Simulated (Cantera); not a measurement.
An adiabatic, constant-volume homogeneous reactor starts with CH3OH : O2 : N2 = 1 : 3.66 : 13.8 (molar parts), equivalence ratio 0.41, at 1800 K and 1.80 bar. Integrator tolerance rtol = 1e-08.

Cantera simulation using GRI-Mech 3.0 (53 species, 325 reactions); the numbers are that mechanism's predictions, not measurements. GRI-Mech 3.0 was tuned for natural gas; its chemistry of methanol as a main component is partial and can be far from experiment.

**Question.** What does this change do: N2 13.8 to 28 parts?

**Answer.** 
```
quantity                                                              before                                      after
---------------------------------  -----------------------------------------  -----------------------------------------
time of steepest temperature rise                                    18.8 µs                                    25.3 µs
temperature at 6.00 s                                                 2674 K                                     2406 K
equilibrium temperature                                               2674 K                                     2406 K
x(CH3OH) at 6.00 s                     <1e-12 (gas-phase equilibrium <1e-12)      <1e-12 (gas-phase equilibrium <1e-12)
x(O2) at 6.00 s                          0.101 (gas-phase equilibrium 0.101)      0.0589 (gas-phase equilibrium 0.0589)
x(H) at 6.00 s                       0.00150 (gas-phase equilibrium 0.00150)  0.000250 (gas-phase equilibrium 0.000250)
x(H2O2) at 6.00 s                    4.95e-7 (gas-phase equilibrium 4.95e-7)    1.24e-7 (gas-phase equilibrium 1.24e-7)
x(CH2O) at 6.00 s                  1.92e-11 (gas-phase equilibrium 1.92e-11)      <1e-12 (gas-phase equilibrium <1e-12)
```

**Question.** What does this change do: 1.1 parts H2O added?

**Answer.** 
| quantity | before | after |
|---|---|---|
| time of steepest temperature rise | 18.8 µs | 13.9 µs |
| temperature at 6.00 s | 2674 K | 2619 K |
| equilibrium temperature | 2674 K | 2619 K |
| x(CH3OH) at 6.00 s | <1e-12 (gas-phase equilibrium <1e-12) | <1e-12 (gas-phase equilibrium <1e-12) |
| x(O2) at 6.00 s | 0.101 (gas-phase equilibrium 0.101) | 0.0959 (gas-phase equilibrium 0.0959) |
| x(H) at 6.00 s | 0.00150 (gas-phase equilibrium 0.00150) | 0.00136 (gas-phase equilibrium 0.00136) |
| x(H2O2) at 6.00 s | 4.95e-7 (gas-phase equilibrium 4.95e-7) | 6.49e-7 (gas-phase equilibrium 6.49e-7) |
| x(CH2O) at 6.00 s | 1.92e-11 (gas-phase equilibrium 1.92e-11) | 1.80e-11 (gas-phase equilibrium 1.80e-11) |

**Question.** What does this change do: constant pressure in place of constant volume?

**Answer.** 
```tsv
quantity	before	after
time of steepest temperature rise	18.8 µs	22.3 µs
temperature at 6.00 s	2674 K	2539 K
equilibrium temperature	2674 K	2539 K
x(CH3OH) at 6.00 s	<1e-12 (gas-phase equilibrium <1e-12)	<1e-12 (gas-phase equilibrium <1e-12)
x(O2) at 6.00 s	0.101 (gas-phase equilibrium 0.101)	0.103 (gas-phase equilibrium 0.103)
x(H) at 6.00 s	0.00150 (gas-phase equilibrium 0.00150)	0.000899 (gas-phase equilibrium 0.000899)
x(H2O2) at 6.00 s	4.95e-7 (gas-phase equilibrium 4.95e-7)	3.19e-7 (gas-phase equilibrium 3.19e-7)
x(CH2O) at 6.00 s	1.92e-11 (gas-phase equilibrium 1.92e-11)	5.81e-12 (gas-phase equilibrium 5.81e-12)
```
